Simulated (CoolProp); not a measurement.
The fluid at 283.78 K and 0.0136 MPa is compressed adiabatically to 0.0854 MPa with isentropic efficiency 1. The same conditions are run with several fluids, on thermodynamics alone (safety and materials aside).

Model: reference Helmholtz-energy equation of state of each fluid (R245ca: Zhou 2016; R507A: Lemmon 2003; R1132(E): Akasaka 2024; R236FA: Pan 2012; 1-butene: Lemmon 2005), in CoolProp. Blends and air are pseudo-pure fits.

| fluid | work (kJ/kg) | final temperature (K) | final density (kg/m³) |
|---|---|---|---|
| R245ca | 34.1 | ___ | ___ |
| R507A | 47.8 | 338.8 | 3.02 |
| R1132(E) | ___ | 362.4 | 1.82 |
| R236FA | 30.0 | 321.4 | 4.96 |
| 1-butene | ___ | 338.5 | 1.73 |

Question: Some entries are withheld; supply them.

Answer: 
- R245ca, final temperature (K): 323.1
- R245ca, final density (kg/m³): 4.37
- R1132(E), work (kJ/kg): 76.6
- 1-butene, work (kJ/kg): 83.9
